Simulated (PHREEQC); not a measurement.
Part of a PHREEQC output (ion-association model, phreeqc.dat) (species under 1e-09 mol/kgw left out):

```
Initial solution 1.

-----------------------------Solution composition------------------------------

	Elements           Molality       Moles

	Ca                8.304e-03   8.304e-03
	Cl                1.292e-02   1.292e-02
	K                 1.379e-04   1.379e-04
	Mg                1.583e-02   1.583e-02
	Mn(2)             1.067e-04   1.067e-04
	Na                3.942e-03   3.942e-03
	S(6)              1.252e-02   1.252e-02

----------------------------Description of solution----------------------------

                                       pH  =   2.790
                                       pe  =  10.200
    Specific Conductance (µS/cm,  63°C)  = 7257
                        Density (g/cm³)  =   0.98401
                               Volume (L)  =   1.01877
                        Activity of water  =   0.999
                 Ionic strength (mol/kgw)  =   5.454e-02
                       Mass of water (kg)  =   1.000e+00
                 Total alkalinity (eq/kg)  =  -2.977e-03
                       Temperature (°C)  =  63.00
                  Electrical balance (eq)  =   1.758e-02
 Percent error, 100*(Cat-|An|)/(Cat+|An|)  =  27.24
                               Iterations  =   6
                                  Total H  = 1.110154e+02
                                  Total O  = 5.555631e+01

----------------------------Distribution of species----------------------------

                                               Log       Log       Log    mole V
   Species          Molality    Activity  Molality  Activity     Gamma  cm³/mol

   H+              1.929e-03   1.622e-03    -2.715    -2.790    -0.075      0.00
   H2O             5.551e+01   9.992e-01     1.744    -0.000     0.000     18.35
Ca            8.304e-03
   Ca+2            6.893e-03   3.009e-03    -2.162    -2.522    -0.360    -17.67
   CaSO4           1.374e-03   1.392e-03    -2.862    -2.856     0.005      8.42
   CaHSO4+         3.660e-05   2.941e-05    -4.437    -4.532    -0.095     (0)
Cl            1.292e-02
   Cl-             1.292e-02   1.029e-02    -1.889    -1.988    -0.099     18.25
   MnCl+           1.868e-06   1.510e-06    -5.729    -5.821    -0.092      1.30
   MnCl2           6.697e-09   6.781e-09    -8.174    -8.169     0.005     55.71
K             1.379e-04
   K+              1.346e-04   1.069e-04    -3.871    -3.971    -0.100      9.98
   KSO4-           3.362e-06   2.732e-06    -5.473    -5.564    -0.090     34.49
Mg            1.583e-02
   Mg+2            1.056e-02   4.738e-03    -1.976    -2.324    -0.348    -22.58
   MgSO4           5.277e-03   5.344e-03    -2.278    -2.272     0.005      6.77
Mn(2)         1.067e-04
   Mn+2            8.056e-05   3.604e-05    -4.094    -4.443    -0.349    -18.89
   MnSO4           2.431e-05   2.462e-05    -4.614    -4.609     0.005     11.66
   MnCl+           1.868e-06   1.510e-06    -5.729    -5.821    -0.092      1.30
   MnCl2           6.697e-09   6.781e-09    -8.174    -8.169     0.005     55.71
Na            3.942e-03
   Na+             3.893e-03   3.144e-03    -2.410    -2.502    -0.093      0.05
   NaSO4-          4.851e-05   3.941e-05    -4.314    -4.404    -0.090     13.15
S(6)          1.252e-02
   MgSO4           5.277e-03   5.344e-03    -2.278    -2.272     0.005      6.77
   SO4-2           4.747e-03   2.020e-03    -2.324    -2.695    -0.371     17.01
   CaSO4           1.374e-03   1.392e-03    -2.862    -2.856     0.005      8.42
   HSO4-           1.012e-03   8.128e-04    -2.995    -3.090    -0.095     41.65
   NaSO4-          4.851e-05   3.941e-05    -4.314    -4.404    -0.090     13.15
   CaHSO4+         3.660e-05   2.941e-05    -4.437    -4.532    -0.095     (0)
   MnSO4           2.431e-05   2.462e-05    -4.614    -4.609     0.005     11.66
   KSO4-           3.362e-06   2.732e-06    -5.473    -5.564    -0.090     34.49

------------------------------Saturation indices-------------------------------

  Phase               SI** log IAP   log K(336 K,   1 atm)

  Gypsum           -0.55     -5.22   -4.67  CaSO4:2H2O
  H2(g)           -26.14    -29.28   -3.14  H2
  H2O(g)           -0.65     -0.00    0.65  H2O
  Halite           -6.09     -4.49    1.60  NaCl
  Hausmannite     -23.30     29.39   52.69  Mn3O4
  Manganite       -11.21     14.13   25.34  MnOOH
  O2(g)           -19.88    -22.95   -3.07  O2
  Pyrochroite     -14.06      1.14   15.20  Mn(OH)2
  Pyrolusite       -8.87     27.12   35.98  MnO2:H2O
  Sylvite          -7.03     -5.96    1.07  KCl

**For a gas, SI = log10(fugacity). Fugacity = pressure * phi / 1 atm.
  For ideal gases, phi = 1.
```

What share of the Na does its main species hold, and what mean charge does dissolved Na carry?

Na+ holds 99 % of the Na; over all its species the charge per Na is 0.98.

This is a speciation only: nothing precipitates in the calculation. Species that the database lacks are ignored. At this temperature some constants are extrapolated from 25 °C, and those without enthalpy data are left unchanged. Rows of some solids may be left out of the saturation table. Solids whose constants lack an enthalpy keep their 25 °C log K in the table.
